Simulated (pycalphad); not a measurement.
**Effect of Ti content in Si-Ti**

All values are pycalphad results on the COST 507 light-alloy database (1999) (1 atm), not direct measurements. These are 1990s assessments: newer ones move some temperatures and phases. Phase fractions are per mole of atoms.

| alloy | liquidus (°C) | first solid | solidus (°C) | phases at 827 °C |
|---|---|---|---|---|
| Si-39.65Ti (wt.%) | 1456 | SI2TI | 1331 | SI2TI 0.83, diamond (Si) 0.17 |
| Si-50.13Ti (wt.%) | … | … | … | … |
| Si-68.14Ti (wt.%) | 2050 | SI3TI5 | 1919 | SI4TI5 0.98, SI3TI5 0.02 |

Question: What belongs in the gaps?

Answer: 
- Si-50.13Ti (wt.%), liquidus (°C): 1498
- Si-50.13Ti (wt.%), first solid: SITI
- Si-50.13Ti (wt.%), solidus (°C): 1474
- Si-50.13Ti (wt.%), phases at 827 °C: SI2TI 0.77, SITI 0.23

Database names, with the compositions (at.%) that they take in these runs: SI2TI: Si 67 Ti 33; SITI: Si 50 Ti 50; SI3TI5: Ti 60-62 Si 38-40; SI4TI5: Ti 56 Si 44.
